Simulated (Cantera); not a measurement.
Si3N4 + C + H2 (sublimation and decomposition of ceramics)

Charge: 1 mol Si3N4, a varied amount of C, 1.5 mol H2, at 0.460 bar.

Cantera equilibrium calculation (NASA polynomials, part measured and part estimated; ideal gas, pure solids and liquids). Candidate condensed phases: C, C6H6, C7H8, C8H18, Si, SiC, Si3N4; 105 gas species. Mutual solubility and eutectic melting of coexisting phases are not modelled. The numbers say what is thermodynamically allowed, not how fast it happens.

Problem. Map the stable condensed phases over T = 1748, 1848, 1948, 2048, 2148, 2248, 2348, 2448, 2548, 2648, 2748, 2848 K and n(C) in mol = 0.065, 0.092, 0.12, 0.15, 0.17, 0.2, 0.23, 0.25, 0.28, 0.3, 0.33, 0.36, 0.38.

Solution. 
```
T in K \ n(C) in mol
         0.065 0.092  0.12  0.15  0.17   0.2  0.23  0.25  0.28   0.3  0.33  0.36  0.38
   2848      A     A     A     A     A     A     A     A     A     A     A     A     A
   2748      A     A     A     A     A     B     B     B     B     B     B     B     B
   2648      A     A     B     B     B     B     B     B     B     B     B     B     B
   2548      B     B     B     B     B     B     B     B     B     B     B     B     B
   2448      B     B     B     B     B     B     B     B     B     B     B     B     B
   2348      B     B     B     B     B     B     B     B     B     B     B     B     B
   2248      B     B     B     B     B     B     B     B     B     B     B     B     B
   2148      B     B     B     B     B     B     B     B     B     B     B     B     B
   2048      B     B     B     B     B     B     B     B     B     B     B     B     B
   1948      C     C     C     C     C     C     C     C     C     C     C     C     C
   1848      C     C     D     D     D     D     D     D     D     D     D     D     D
   1748      D     D     D     D     D     D     D     D     D     D     D     D     D
```
A: Si; B: Si + SiC; C: Si + SiC + Si3N4; D: SiC + Si3N4.
